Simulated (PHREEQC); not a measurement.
Part of a PHREEQC output (ion-association model, wateq4f.dat) (species under 1e-09 mol/kgw left out):

```
Initial solution 1.

-----------------------------Solution composition------------------------------

	Elements           Molality       Moles

	Cl                5.002e-01   5.002e-01
	N(5)              8.200e-03   8.200e-03
	Ni                2.500e-01   2.500e-01
	Pb                4.100e-03   4.100e-03

----------------------------Description of solution----------------------------

                                       pH  =   3.738      Charge balance
                                       pe  =   4.000
                        Activity of water  =   0.989
                 Ionic strength (mol/kgw)  =   5.817e-01
                       Mass of water (kg)  =   1.000e+00
                 Total alkalinity (eq/kg)  =  -2.400e-04
                       Temperature (°C)  =  15.00
                  Electrical balance (eq)  =  -1.094e-16
 Percent error, 100*(Cat-|An|)/(Cat+|An|)  =  -0.00
                               Iterations  =   8
                                  Total H  = 1.110127e+02
                                  Total O  = 5.553082e+01

----------------------------Distribution of species----------------------------

                                               Log       Log       Log    mole V
   Species          Molality    Activity  Molality  Activity     Gamma  cm³/mol

   H+              2.401e-04   1.830e-04    -3.620    -3.738    -0.118      0.00
   H2O             5.551e+01   9.888e-01     1.744    -0.005     0.000     18.03
Cl            5.002e-01
   Cl-             3.954e-01   2.520e-01    -0.403    -0.599    -0.196     (0)
   NiCl+           4.579e-02   3.398e-02    -1.339    -1.469    -0.130     (0)
   NiCl2           2.720e-02   3.110e-02    -1.565    -1.507     0.058     (0)
   PbCl+           2.336e-03   1.734e-03    -2.631    -2.761    -0.130     (0)
   PbCl2           7.348e-04   8.401e-04    -3.134    -3.076     0.058     (0)
   PbCl3-          2.126e-04   1.578e-04    -3.672    -3.802    -0.130     (0)
   PbCl4-2         5.794e-05   1.757e-05    -4.237    -4.755    -0.518     (0)
N(5)          8.200e-03
   NO3-            8.178e-03   4.940e-03    -2.087    -2.306    -0.219     (0)
   PbNO3+          2.199e-05   1.632e-05    -4.658    -4.787    -0.130     (0)
Ni            2.500e-01
   Ni+2            1.770e-01   5.369e-02    -0.752    -1.270    -0.518     (0)
   NiCl+           4.579e-02   3.398e-02    -1.339    -1.469    -0.130     (0)
   NiCl2           2.720e-02   3.110e-02    -1.565    -1.507     0.058     (0)
   NiOH+           2.607e-08   1.935e-08    -7.584    -7.713    -0.130     (0)
Pb            4.100e-03
   PbCl+           2.336e-03   1.734e-03    -2.631    -2.761    -0.130     (0)
   Pb+2            7.364e-04   2.234e-04    -3.133    -3.651    -0.518     (0)
   PbCl2           7.348e-04   8.401e-04    -3.134    -3.076     0.058     (0)
   PbCl3-          2.126e-04   1.578e-04    -3.672    -3.802    -0.130     (0)
   PbCl4-2         5.794e-05   1.757e-05    -4.237    -4.755    -0.518     (0)
   PbNO3+          2.199e-05   1.632e-05    -4.658    -4.787    -0.130     (0)
   PbOH+           3.172e-08   2.354e-08    -7.499    -7.628    -0.130     (0)
   Pb2OH+3         1.724e-09   1.177e-10    -8.763    -9.929    -1.166     (0)

------------------------------Saturation indices-------------------------------

  Phase               SI** log IAP   log K(288 K,   1 atm)

  Bunsenite        -6.86      6.20   13.06  NiO
  Cotunnite         0.06     -4.85   -4.91  PbCl2
  H2(g)           -15.48    -18.58   -3.11  H2
  H2O(g)           -1.78     -0.00    1.78  H2O
  Litharge         -9.32      3.82   13.14  PbO
  Massicot         -9.52      3.82   13.34  PbO
  Minium          -49.38     26.93   76.30  Pb3O4
  Ni(OH)2          -3.83      6.20   10.03  Ni(OH)2
  O2(g)           -55.76    -58.57   -2.81  O2
  Pb(OH)2          -4.69      3.81    8.51  Pb(OH)2
  Pb2O(OH)2       -18.57      7.63   26.20  PbO:Pb(OH)2
  Pb2O3           -37.93     23.11   61.04  Pb2O3
  PbMetal         -15.91    -11.65    4.26  Pb
  PbO:0.3H2O       -9.16      3.82   12.98  PbO:0.33H2O
  Plattnerite     -31.81     19.29   51.10  PbO2

**For a gas, SI = log10(fugacity). Fugacity = pressure * phi / 1 atm.
  For ideal gases, phi = 1.
```

Task: What share of the Ni does its main species hold, and what mean charge does dissolved Ni carry?

Result: Ni+2 holds 71 % of the Ni; over all its species the charge per Ni is 1.60.

No solid was allowed to form. The solution is supersaturated, for example in Cotunnite, so a real one may precipitate; this is no full list. Rows of some solids may be left out of the saturation table. The pe isn't typed and stays at its default of 4, so the indices of metals, sulfur and redox gases mean little. Solids whose constants lack an enthalpy keep their 25 °C log K in the table.
